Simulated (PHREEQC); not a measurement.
NaOH is added in steps, without added water, to 1 kg of water holding 9.6 mmol/kgw HF, 15 mmol/kgw CsF and 0.17 mmol/kgw H4SiO4, at 25 °C. Oxygen is held at 0.21 atm. No CO2 enters from the air. Solids allowed: SiO2(a). Others were left out.

Base run: PHREEQC, ion-association model, wateq4f.dat. Each further column changes one thing. The table gives pH.

```json
[
 {"NaOH added (mol)": "0", "base": "3.40", "H4SiO4 left out": "[?]", "diluted 100-fold with water": "4.15", "temperature from 25 to 10 °C": "3.30", "no solid may form": "3.40"},
 {"NaOH added (mol)": "0.0009167", "base": "3.47", "H4SiO4 left out": "3.44", "diluted 100-fold with water": "[?]", "temperature from 25 to 10 °C": "3.37", "no solid may form": "3.47"},
 {"NaOH added (mol)": "0.002292", "base": "3.58", "H4SiO4 left out": "3.55", "diluted 100-fold with water": "[?]", "temperature from 25 to 10 °C": "3.48", "no solid may form": "3.58"},
 {"NaOH added (mol)": "0.003208", "base": "3.66", "H4SiO4 left out": "[?]", "diluted 100-fold with water": "11.46", "temperature from 25 to 10 °C": "3.56", "no solid may form": "3.66"},
 {"NaOH added (mol)": "0.004583", "base": "3.81", "H4SiO4 left out": "3.76", "diluted 100-fold with water": "11.62", "temperature from 25 to 10 °C": "3.71", "no solid may form": "3.81"},
 {"NaOH added (mol)": "0.0055", "base": "3.93", "H4SiO4 left out": "3.86", "diluted 100-fold with water": "11.70", "temperature from 25 to 10 °C": "3.83", "no solid may form": "3.93"},
 {"NaOH added (mol)": "0.006417", "base": "4.09", "H4SiO4 left out": "3.99", "diluted 100-fold with water": "11.76", "temperature from 25 to 10 °C": "3.98", "no solid may form": "4.09"},
 {"NaOH added (mol)": "0.007792", "base": "4.46", "H4SiO4 left out": "4.26", "diluted 100-fold with water": "[?]", "temperature from 25 to 10 °C": "4.35", "no solid may form": "4.46"},
 {"NaOH added (mol)": "0.008708", "base": "4.94", "H4SiO4 left out": "4.58", "diluted 100-fold with water": "11.89", "temperature from 25 to 10 °C": "4.97", "no solid may form": "4.94"},
 {"NaOH added (mol)": "0.01008", "base": "10.46", "H4SiO4 left out": "10.62", "diluted 100-fold with water": "11.95", "temperature from 25 to 10 °C": "10.98", "no solid may form": "10.46"},
 {"NaOH added (mol)": "0.011", "base": "11.02", "H4SiO4 left out": "[?]", "diluted 100-fold with water": "11.99", "temperature from 25 to 10 °C": "[?]", "no solid may form": "11.02"}
]
```

**Question.** Fill in the missing entries.

**Answer.** 
- 0, H4SiO4 left out: 3.38
- 0.0009167, diluted 100-fold with water: 10.90
- 0.002292, diluted 100-fold with water: 11.32
- 0.003208, H4SiO4 left out: 3.62
- 0.007792, diluted 100-fold with water: 11.84
- 0.011, H4SiO4 left out: 11.08
- 0.011, temperature from 25 to 10 °C: 11.56

SiF6-2 is the database's only silicon fluoride.  Away from 25 °C the constants follow the database's enthalpies or fits; those with neither stay at their 25 °C values.
